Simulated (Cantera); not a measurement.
Cantera run, input and output.

```python
import numpy as np
import cantera as ct

gas = ct.Solution("gri30.yaml")
gas.TPX = 1300, 500000, {'C2H4': 1, 'O2': 9.09, 'N2': 41.8}
reactor = ct.IdealGasConstPressureReactor(gas, energy="on", clone=False)
net = ct.ReactorNet([reactor])
net.rtol, net.atol = 1e-08, 1e-16
show = ['C2H4', 'O2', 'HO2', 'OH', 'NO']
times = np.geomspace(2e-06, 3, 11)

steps = ct.SolutionArray(gas, extra=["t"])
rows = []
print(f"{'t/s':>10s}{'T/K':>9s}{'P/Pa':>11s}" + "".join(f"{s:>11s}" for s in show))
for t in times:
    while net.time < t:
        t_next = net.step()
        steps.append(gas.state, t=t_next)
    rows.append([np.interp(t, steps.t, y) for y in (steps.T, steps.P, *steps(*show).X.T)])
    print(f"{t:10.3e}{rows[-1][0]:9.1f}{rows[-1][1]:11.4g}" + "".join(f"{x:11.3e}" for x in rows[-1][2:]))
rate = np.gradient(steps.T, steps.t)
print("integrator steps:", len(steps.t))
if steps.T.max() > steps.T[0] + 200:
    print(f"time of steepest temperature rise: {steps.t[rate.argmax()]:.4e} s")
gas.TPX = 1300, 500000, {'C2H4': 1, 'O2': 9.09, 'N2': 41.8}
gas.equilibrate("HP")
print(f"equilibrium (HP): T = {gas.T:.1f} K  " + "  ".join(f"{s} {gas[s].X[0]:.3e}" for s in show))
```

It prints:

```
       t/s      T/K       P/Pa       C2H4         O2        HO2         OH         NO
 2.000e-06   1300.0      5e+05  1.927e-02  1.752e-01  3.956e-11  6.705e-12  5.707e-21
 8.292e-06   1300.0      5e+05  1.927e-02  1.752e-01  8.342e-10  5.088e-11  1.280e-19
 3.438e-05   1300.0      5e+05  1.927e-02  1.752e-01  1.860e-07  7.340e-09  3.018e-17
 1.425e-04   1942.9      5e+05  1.779e-25  1.173e-01  1.089e-05  2.626e-03  7.916e-06
 5.908e-04   1989.4      5e+05  3.765e-30  1.171e-01  1.646e-06  7.232e-04  1.367e-05
 2.449e-03   1989.7      5e+05  9.317e-31  1.171e-01  1.621e-06  6.965e-04  1.942e-05
 1.016e-02   1989.6      5e+05  1.638e-32  1.171e-01  1.620e-06  6.963e-04  4.304e-05
 4.210e-02   1989.4      5e+05 -1.335e-35  1.171e-01  1.618e-06  6.954e-04  1.404e-04
 1.745e-01   1988.5      5e+05  6.255e-37  1.169e-01  1.610e-06  6.919e-04  5.331e-04
 7.236e-01   1985.1      5e+05  5.288e-37  1.162e-01  1.581e-06  6.796e-04  1.949e-03
 3.000e+00   1978.6      5e+05  4.038e-37  1.148e-01  1.526e-06  6.561e-04  4.689e-03
integrator steps: 1690
time of steepest temperature rise: 8.5668e-05 s
equilibrium (HP): T = 1977.0 K  C2H4 4.929e-37  O2 1.145e-01  HO2 1.513e-06  OH 6.503e-04  NO 5.375e-03
```

Computed with Cantera and GRI-Mech 3.0 (53 species, 325 reactions). GRI-Mech 3.0 was tuned for natural gas; its chemistry of ethylene as a main component is partial and can be far from experiment.
